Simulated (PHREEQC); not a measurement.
PHREEQC input (ion-association model, phreeqc.dat):

```
SOLUTION 1
  temp 43
  units mol/kgw
  pH 7 charge
  C(4) 0.028
  K 0.079
  Si 0.00063
  P 0.023
END
```

Output:

```
Initial solution 1.

-----------------------------Solution composition------------------------------

	Elements           Molality       Moles

	C(4)              2.800e-02   2.800e-02
	K                 7.900e-02   7.900e-02
	P                 2.300e-02   2.300e-02
	Si                6.300e-04   6.300e-04

----------------------------Description of solution----------------------------

                                       pH  =   9.190      Charge balance
                                       pe  =   4.000
    Specific Conductance (µS/cm,  43°C)  = 10965
                        Density (g/cm³)  =   0.99648
                               Volume (L)  =   1.01062
                        Activity of water  =   0.998
                 Ionic strength (mol/kgw)  =   1.045e-01
                       Mass of water (kg)  =   1.000e+00
                 Total alkalinity (eq/kg)  =   5.600e-02
                       Total CO2 (mol/kg)  =   2.800e-02
                       Temperature (°C)  =  43.00
                  Electrical balance (eq)  =   1.654e-16
 Percent error, 100*(Cat-|An|)/(Cat+|An|)  =   0.00
                               Iterations  =   8
                                  Total H  = 1.110611e+02
                                  Total O  = 5.568479e+01

----------------------------Distribution of species----------------------------

                                               Log       Log       Log    mole V
   Species          Molality    Activity  Molality  Activity     Gamma  cm³/mol

   OH-             7.317e-05   5.500e-05    -4.136    -4.260    -0.124     -3.33
   H+              7.876e-10   6.450e-10    -9.104    -9.190    -0.087      0.00
   H2O             5.551e+01   9.978e-01     1.744    -0.001     0.000     18.18
C(4)          2.800e-02
   HCO3-           2.325e-02   1.813e-02    -1.634    -1.742    -0.108     26.08
   CO3-2           4.732e-03   1.751e-03    -2.325    -2.757    -0.432     -3.70
   CO2             2.241e-05   2.296e-05    -4.650    -4.639     0.010     35.31
   (CO2)2          1.614e-11   1.654e-11   -10.792   -10.782     0.010     70.62
H(0)          4.856e-30
   H2              2.428e-30   2.487e-30   -29.615   -29.604     0.010     28.59
K             7.900e-02
   K+              7.785e-02   5.874e-02    -1.109    -1.231    -0.122      9.72
   KHPO4-          1.145e-03   8.930e-04    -2.941    -3.049    -0.108     37.49
O(0)          3.941e-28
   O2              1.971e-28   2.019e-28   -27.705   -27.695     0.010     31.57
P             2.300e-02
   HPO4-2          2.167e-02   7.798e-03    -1.664    -2.108    -0.444      7.18
   KHPO4-          1.145e-03   8.930e-04    -2.941    -3.049    -0.108     37.49
   H2PO4-          9.444e-05   7.365e-05    -4.025    -4.133    -0.108     33.21
   PO4-3           9.066e-05   7.651e-06    -4.043    -5.116    -1.074    -22.33
   H3PO4           8.359e-12   8.563e-12   -11.078   -11.067     0.010     48.18
Si            6.300e-04
   H4SiO4          4.093e-04   4.192e-04    -3.388    -3.378     0.010     50.86
   H3SiO4-         2.206e-04   1.676e-04    -3.656    -3.776    -0.119     28.47
   H2SiO4-2        1.370e-07   5.070e-08    -6.863    -7.295    -0.432     (0)

------------------------------Saturation indices-------------------------------

  Phase               SI** log IAP   log K(316 K,   1 atm)

  Chalcedony       -0.02     -3.38   -3.35  SiO2
  CO2(g)           -2.99     -4.64   -1.65  CO2
  H2(g)           -26.47    -29.60   -3.13  H2
  H2O(g)           -1.07     -0.00    1.07  H2O
  O2(g)           -24.70    -27.69   -3.00  O2
  Quartz            0.35     -3.38   -3.73  SiO2
  SiO2(a)          -0.80     -3.38   -2.57  SiO2

**For a gas, SI = log10(fugacity). Fugacity = pressure * phi / 1 atm.
  For ideal gases, phi = 1.
```

Precipitation was switched off in this run. The solution is supersaturated, for example in Quartz (slow to form), so a real one may precipitate; this is no full list. Away from 25 °C the constants follow the database's enthalpies or fits; those with neither stay at their 25 °C values. Rows of some solids may be left out of the saturation table. The pe isn't typed and stays at its default of 4, so the indices of metals, sulfur and redox gases mean little. Solids whose constants lack an enthalpy keep their 25 °C log K in the table.
